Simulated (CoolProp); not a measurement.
A single-stage vapour-compression cycle with the fluid: evaporating at 308.15 K (dew point), condensing at 363.15 K (bubble point), superheat 10 K, subcooling 5 K, compressor efficiency 0.6, no pressure losses. The same conditions are run with several fluids, on thermodynamics alone (safety and materials aside).

The numbers come from the reference Helmholtz-energy equation of state of each fluid (R1234ze(E): Thol 2016; n-butane: Bücker 2006; neopentane: Lemmon 2006; acetone: Lemmon 2006; R1234ze(Z): Akasaka 2019; R1336mzz(Z): McLinden 2020) in CoolProp.

| fluid | cooling COP | pressure ratio | discharge temperature (K) | refrigerating effect (kJ/kg) | volumetric capacity (kJ/m³) |
|---|---|---|---|---|---|
| R1234ze(E) | 2.19 | ? | 382.6 | ? | 3060 |
| n-butane | 2.55 | ? | ? | ? | 1850 |
| neopentane | 2.46 | 3.91 | 367.9 | 186 | 1270 |
| acetone | 2.94 | 6.14 | 419.1 | 426 | ? |
| R1234ze(Z) | 2.64 | 4.38 | 387.9 | 140 | 1620 |
| R1336mzz(Z) | 2.58 | 5.18 | 371.6 | 108 | 753 |

Task: What belongs in the gaps?

Result: 
- R1234ze(E), pressure ratio: 3.71
- R1234ze(E), refrigerating effect (kJ/kg): 91.7
- n-butane, pressure ratio: 3.80
- n-butane, discharge temperature (K): 378.5
- n-butane, refrigerating effect (kJ/kg): 236
- acetone, volumetric capacity (kJ/m³): 448
